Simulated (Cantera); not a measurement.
Premixed flame

A freely propagating, adiabatic, planar premixed flame of CH4 : H2 : O2 : N2 = 1 : 0.25 : 1.52 : 5.71 (molar parts), equivalence ratio 1.4, unburnt at 625 K and 585 Torr; mixture-averaged transport, grid criteria slope 0.08 and curve 0.16, no radiation.

Model: GRI-Mech 3.0 (53 species, 325 reactions), integrated in Cantera. Burning velocities carry a grid error of a few per cent, more on coarse grids.

| z (mm) | T (K) | u (m/s) | x CH4 | x H2 | x O2 | x CH2O | x CO2 | x H2O2 |
|---|---|---|---|---|---|---|---|---|
| -1.46 | 625 | 1.12 | 0.118 | 0.0312 | 0.179 | 1.75e-7 | 2.01e-7 | 1.23e-8 |
| -0.970 | 629 | 1.13 | 0.117 | 0.0343 | 0.178 | 2.92e-6 | 3.64e-6 | 1.54e-7 |
| -0.728 | 643 | 1.16 | 0.116 | 0.0380 | 0.177 | 1.70e-5 | 2.33e-5 | 7.02e-7 |
| -0.485 | 732 | 1.33 | 0.109 | 0.0454 | 0.170 | 0.000160 | 0.000293 | 3.72e-6 |
| -0.243 | 1151 | 2.14 | 0.0759 | 0.0573 | 0.133 | 0.000894 | 0.00326 | 8.78e-6 |
| -0.121 | 1534 | 2.89 | 0.0428 | 0.0635 | 0.0903 | 0.00111 | 0.00824 | 4.65e-6 |
| 0 | 1878 | 3.59 | 0.0131 | 0.0659 | 0.0436 | 0.000626 | 0.0159 | 1.54e-6 |
| 0.121 | 2055 | 3.94 | 0.00214 | 0.0634 | 0.0157 | 0.000192 | 0.0238 | 3.46e-7 |
| 0.243 | 2111 | 4.05 | 0.000279 | 0.0612 | 0.00522 | 3.98e-5 | 0.0300 | 8.87e-8 |
| 0.485 | 2136 | 4.08 | 6.62e-6 | 0.0610 | 0.00102 | 1.38e-6 | 0.0366 | 4.32e-8 |
| 0.970 | 2150 | 4.10 | 2.80e-8 | 0.0621 | 0.000488 | <1e-8 | 0.0396 | 3.43e-8 |
| 1.94 | 2167 | 4.13 | <1e-8 | 0.0625 | 0.000348 | <1e-8 | 0.0399 | 2.69e-8 |
| 3.88 | 2188 | 4.16 | <1e-8 | 0.0628 | 0.000210 | <1e-8 | 0.0398 | 1.85e-8 |
x: mole fraction of selected species; z is measured from the peak of heat release.

| Property | Value |
|---|---|
| laminar burning velocity | 112 cm/s |
| thermal thickness | 0.485 mm |
| peak x(CH2O) | 0.00112 |
| peak x(H2O2) | 8.78e-6 |
| grid points | 141 |
